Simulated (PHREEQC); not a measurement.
Predominance of Fe at 40 °C: total Fe 2e-06 mol/kgw, in an inert sodium salt; pH is set by adding NaOH or an inert acid, and the ionic strength runs from 0.0010 to 0.32 mol/kgw over the map. No CO2 enters from the air. The second axis is log10 of total P in mol/kgw; Fe is present as Fe(3), under 0.21 atm of O2. Solids allowed: Hematite, Strengite. Others were left out.  Each point names the form that holds most of the Fe.

Equilibrium calculation in PHREEQC: ion-association model, wateq4f.dat.

```
log total P | pH from 1 to 9 in steps of 0.67
  -1.2 | b  b  b  d  a  a  a  a  a  a  a  a  a
  -1.7 | b  b  b  a  a  a  a  a  a  a  a  a  a
  -2.2 | b  b  a  a  a  a  a  a  a  a  a  a  a
  -2.7 | b  b  a  a  a  a  a  a  a  a  a  a  a
  -3.2 | b  b  a  a  a  a  a  a  a  a  a  a  a
  -3.7 | b  a  a  a  a  a  a  a  a  a  a  a  a
  -4.2 | c  a  a  a  a  a  a  a  a  a  a  a  a
  -4.7 | c  a  a  a  a  a  a  a  a  a  a  a  a
  -5.2 | c  a  a  a  a  a  a  a  a  a  a  a  a
  -5.7 | c  a  a  a  a  a  a  a  a  a  a  a  a
  -6.2 | c  a  a  a  a  a  a  a  a  a  a  a  a
  -6.7 | c  a  a  a  a  a  a  a  a  a  a  a  a
  -7.2 | c  a  a  a  a  a  a  a  a  a  a  a  a
```

Key: a = Hematite (solid), b = FeH2PO4+2, c = Fe+3, d = Strengite (solid).

Phases and species missing from the database can't appear, and slow reactions may keep a real system off this map. H3PO4, which wateq4f.dat lacks, is added to it with the constant of phreeqc.dat. Constants without temperature data keep their 25 °C values here.
